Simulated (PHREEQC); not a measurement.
Solution (93 °C): 0.075 mol Li2SO4 and 0.17 mol Sr(NO3)2 per kg of water. Closed to the air; pH follows from the charge balance.

Model: ion-association model, phreeqc.dat, run in PHREEQC.

```csv
quantity,before,after
pH,6.42,6.22
ionic strength (mol/kgw),0.562,0.516
Sr+2 (mol/kgw),0.128,0.160
SrOH+ (mol/kgw),5.57e-9,4.42e-9
```

### Question
Which change was made?
A) diluted 5-fold with water
B) Li2SO4 replaced by LiOH at the same molality
C) Li2SO4 from 0.075 to 0.015 mol/kgw
D) temperature from 93 to 10 °C

### Answer
C, Li2SO4 from 0.075 to 0.015 mol/kgw

Precipitation was switched off in this run. Some of these states are supersaturated (in Celestite, for instance). At this temperature some constants are extrapolated from 25 °C, and those without enthalpy data are left unchanged.
